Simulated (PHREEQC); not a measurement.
PHREEQC input (ion-association model, phreeqc.dat):

```
SOLUTION 1
  temp 25
  units mg/L
  pH 3.38
  pe 8.4
  Na 2770
  K 96.2
  Ca 0.784
  Mg 135
  Cl 744
  S(6) 5690 as SO4
  O(0) 8.32
  N(5) 0.962 as NO3
  Ba 2
END
```

Output:

```
Initial solution 1.

-----------------------------Solution composition------------------------------

	Elements           Molality       Moles

	Ba                1.470e-05   1.470e-05
	Ca                1.975e-05   1.975e-05
	Cl                2.119e-02   2.119e-02
	K                 2.484e-03   2.484e-03
	Mg                5.606e-03   5.606e-03
	N(5)              1.566e-05   1.566e-05
	Na                1.216e-01   1.216e-01
	O(0)              5.250e-04   5.250e-04
	S(6)              5.980e-02   5.980e-02

----------------------------Description of solution----------------------------

                                       pH  =   3.380
                                       pe  =   8.400
    Specific Conductance (µS/cm,  25°C)  = 11317
                        Density (g/cm³)  =   1.00534
                               Volume (L)  =   1.00418
                        Activity of water  =   0.997
                 Ionic strength (mol/kgw)  =   1.734e-01
                       Mass of water (kg)  =   1.000e+00
                 Total alkalinity (eq/kg)  =  -1.306e-03
                       Temperature (°C)  =  25.00
                  Electrical balance (eq)  =  -4.086e-03
 Percent error, 100*(Cat-|An|)/(Cat+|An|)  =  -1.66
                               Iterations  =   6
                                  Total H  = 1.110137e+02
                                  Total O  = 5.574597e+01

---------------------------------Redox couples---------------------------------

	Redox couple             pe  Eh (volts)

	O(-2)/O(0)          17.2498      1.0204

----------------------------Distribution of species----------------------------

                                               Log       Log       Log    mole V
   Species          Molality    Activity  Molality  Activity     Gamma  cm³/mol

   H+              5.190e-04   4.169e-04    -3.285    -3.380    -0.095      0.00
   OH-             3.368e-11   2.420e-11   -10.473   -10.616    -0.144     -3.56
   H2O             5.551e+01   9.966e-01     1.744    -0.001     0.000     18.07
Ba            1.470e-05
   BaSO4           9.978e-06   1.038e-05    -5.001    -4.984     0.017     (0)
   Ba+2            4.723e-06   1.418e-06    -5.326    -5.848    -0.523    -11.79
   BaOH+           1.536e-16   1.149e-16   -15.814   -15.940    -0.126     (0)
Ca            1.975e-05
   Ca+2            1.074e-05   3.592e-06    -4.969    -5.445    -0.476    -17.26
   CaSO4           8.969e-06   9.334e-06    -5.047    -5.030     0.017      7.50
   CaHSO4+         3.398e-08   2.558e-08    -7.469    -7.592    -0.123     (0)
   CaOH+           1.893e-15   1.425e-15   -14.723   -14.846    -0.123     (0)
Cl            2.119e-02
   Cl-             2.119e-02   1.538e-02    -1.674    -1.813    -0.139     18.43
H(0)          3.747e-27
   H2              1.874e-27   1.950e-27   -26.727   -26.710     0.017     28.61
K             2.484e-03
   K+              2.261e-03   1.634e-03    -2.646    -2.787    -0.141      9.32
   KSO4-           2.223e-04   1.678e-04    -3.653    -3.775    -0.122     34.47
Mg            5.606e-03
   MgSO4           3.020e-03   3.143e-03    -2.520    -2.503     0.017      5.84
   Mg+2            2.586e-03   9.173e-04    -2.587    -3.037    -0.450    -20.97
   MgOH+           1.032e-11   7.962e-12   -10.987   -11.099    -0.112     (0)
N(5)          1.566e-05
   NO3-            1.566e-05   1.107e-05    -4.805    -4.956    -0.151     29.87
Na            1.216e-01
   Na+             1.133e-01   8.556e-02    -0.946    -1.068    -0.122     -0.97
   NaSO4-          8.302e-03   6.267e-03    -2.081    -2.203    -0.122     17.26
   NaOH            1.989e-22   2.070e-22   -21.701   -21.684     0.017     (0)
O(0)          5.250e-04
   O2              2.625e-04   2.732e-04    -3.581    -3.564     0.017     30.40
S(6)          5.980e-02
   SO4-2           4.745e-02   1.461e-02    -1.324    -1.835    -0.511     15.96
   NaSO4-          8.302e-03   6.267e-03    -2.081    -2.203    -0.122     17.26
   MgSO4           3.020e-03   3.143e-03    -2.520    -2.503     0.017      5.84
   HSO4-           7.870e-04   5.923e-04    -3.104    -3.227    -0.123     40.63
   KSO4-           2.223e-04   1.678e-04    -3.653    -3.775    -0.122     34.47
   BaSO4           9.978e-06   1.038e-05    -5.001    -4.984     0.017     (0)
   CaSO4           8.969e-06   9.334e-06    -5.047    -5.030     0.017      7.50
   CaHSO4+         3.398e-08   2.558e-08    -7.469    -7.592    -0.123     (0)

------------------------------Saturation indices-------------------------------

  Phase               SI** log IAP   log K(298 K,   1 atm)

  Barite            2.16     -7.68   -9.84  BaSO4
  Gypsum           -2.70     -7.28   -4.58  CaSO4:2H2O
  H2(g)           -23.61    -26.71   -3.10  H2
  H2O(g)           -1.50     -0.00    1.50  H2O
  Halite           -4.45     -2.88    1.57  NaCl
  O2(g)            -0.67     -3.56   -2.89  O2
  Sylvite          -5.50     -4.60    0.90  KCl

**For a gas, SI = log10(fugacity). Fugacity = pressure * phi / 1 atm.
  For ideal gases, phi = 1.
```

This is a speciation only: nothing precipitates in the calculation. Examples of supersaturated solids here: Barite. Others may be too. Complexes and solids missing from the database can't appear. Rows of some solids may be left out of the saturation table.
